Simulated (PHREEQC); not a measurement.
Synthetic water in mmol/kgw, 20 °C, pH 6.56, pe 10.3:

| constituent | mmol/kgw |
|---|---|
| Na | 3.1 |
| K | 0.967 |
| Ca | 2.4 |
| Mg | 4.03 |
| Cl | 4.32 |
| S(6) | 4.98 |
| Alkalinity (meq/kgw) | 2.95 |
| Si | 0.107 |
| Cu(2) | 0.156 |
| N(5) | 0.202 |
| Zn | 0.00607 |
| O(0) (counted as O atoms) | 0.52 |
| Ba | 0.02 |

Valence states are taken as typed.

Computed with PHREEQC (ion-association model, wateq4f.dat).

Precipitation was switched off in this run.

Q: Order these Ba species by the share of Ba that they hold, largest first: BaHCO3+, BaSO4, Ba+2.

A: Ba+2 (62 %), BaSO4 (37 %), BaHCO3+ (0.78 %)

Q: Order these Mg species by the share of Mg that they hold, largest first: MgSO4, Mg+2, MgHCO3+.

A: Mg+2 (79 %), MgSO4 (19 %), MgHCO3+ (1.4 %)

The pH is 6.56 and the ionic strength 0.0235 mol/kgw. Saturation is exceeded, for instance for Barite, Malachite; the values hold only as long as no solid forms. Complexes and solids missing from the database can't appear. The database's zinc carbonate complexes are estimates, stronger than later reviews accept.
